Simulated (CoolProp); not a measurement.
A single-stage vapour-compression cycle with R1234ze(E): evaporating at 216.15 K (dew point), condensing at 271.15 K (bubble point), superheat 5 K, subcooling 5 K, compressor efficiency 0.85, no pressure losses. Each further row changes one setting.

Model: reference Helmholtz-energy equation of state, Thol 2016, in CoolProp.

| case | cooling COP | pressure ratio | discharge temperature (K) | refrigerating effect (kJ/kg) | volumetric capacity (kJ/m³) |
|---|---|---|---|---|---|
| as stated | [?] | 14.8 | 295.4 | 157 | 133 |
| evaporating temperature 221.15 K | [?] | 10.8 | 292.3 | [?] | 182 |
| condensing temperature 266.15 K | [?] | 12.2 | [?] | 163 | 139 |
| subcooling 10 K | [?] | 14.8 | 295.4 | 163 | 139 |
| superheat 15 K | [?] | 14.8 | 306.6 | 164 | 133 |
| compressor efficiency 0.75 | 2.43 | 14.8 | 303.8 | 157 | 133 |

Problem. Complete the blanks.

Solution. 
- as stated, cooling COP: 2.76
- evaporating temperature 221.15 K, cooling COP: 3.18
- evaporating temperature 221.15 K, refrigerating effect (kJ/kg): 160
- condensing temperature 266.15 K, cooling COP: 3.11
- condensing temperature 266.15 K, discharge temperature (K): 289.7
- subcooling 10 K, cooling COP: 2.87
- superheat 15 K, cooling COP: 2.77
